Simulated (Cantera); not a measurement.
An adiabatic, constant-volume homogeneous reactor starts with CH4 : O2 : N2 = 1 : 1.25 : 4.7 (molar parts), equivalence ratio 1.6, at 1475 K and 1.00 bar. Integrator tolerance rtol = 1e-08.

Cantera simulation using GRI-Mech 3.0 (53 species, 325 reactions); the numbers are that mechanism's predictions, not measurements.

### Question
What does this change do: 0.016 parts H2 added?

### Answer
| quantity | before | after |
|---|---|---|
| time of steepest temperature rise | 1.75 ms | 1.61 ms |
| temperature at 3.00 s | 2880 K | 2879 K |
| equilibrium temperature | 2880 K | 2879 K |
| x(CH4) at 3.00 s | 1.93e-12 (gas-phase equilibrium 2.25e-12) | 2.02e-12 (gas-phase equilibrium 2.36e-12) |
| x(O2) at 3.00 s | 0.00111 (gas-phase equilibrium 0.00111) | 0.00108 (gas-phase equilibrium 0.00108) |
| x(NO) at 3.00 s | 0.00261 (gas-phase equilibrium 0.00261) | 0.00256 (gas-phase equilibrium 0.00256) |
| x(CH3) at 3.00 s | 7.67e-12 (gas-phase equilibrium 8.95e-12) | 7.96e-12 (gas-phase equilibrium 9.27e-12) |
| x(CO) at 3.00 s | 0.103 (gas-phase equilibrium 0.103) | 0.103 (gas-phase equilibrium 0.103) |
| x(H2O2) at 3.00 s | 1.06e-7 (gas-phase equilibrium 1.06e-7) | 1.04e-7 (gas-phase equilibrium 1.04e-7) |
| x(CH2O) at 3.00 s | 8.16e-9 (gas-phase equilibrium 8.16e-9) | 8.28e-9 (gas-phase equilibrium 8.28e-9) |

### Question
What does this change do: 0.12 parts H2 added?

### Answer
| quantity | before | after |
|---|---|---|
| time of steepest temperature rise | 1.75 ms | 0.985 ms |
| temperature at 3.00 s | 2880 K | 2871 K |
| equilibrium temperature | 2880 K | 2871 K |
| x(CH4) at 3.00 s | 1.93e-12 (gas-phase equilibrium 2.25e-12) | 2.71e-12 (gas-phase equilibrium 3.14e-12) |
| x(O2) at 3.00 s | 0.00111 (gas-phase equilibrium 0.00111) | 0.000861 (gas-phase equilibrium 0.000861) |
| x(NO) at 3.00 s | 0.00261 (gas-phase equilibrium 0.00261) | 0.00225 (gas-phase equilibrium 0.00225) |
| x(CH3) at 3.00 s | 7.67e-12 (gas-phase equilibrium 8.95e-12) | 9.96e-12 (gas-phase equilibrium 1.15e-11) |
| x(CO) at 3.00 s | 0.103 (gas-phase equilibrium 0.103) | 0.103 (gas-phase equilibrium 0.103) |
| x(H2O2) at 3.00 s | 1.06e-7 (gas-phase equilibrium 1.06e-7) | 9.25e-8 (gas-phase equilibrium 9.25e-8) |
| x(CH2O) at 3.00 s | 8.16e-9 (gas-phase equilibrium 8.16e-9) | 9.06e-9 (gas-phase equilibrium 9.06e-9) |
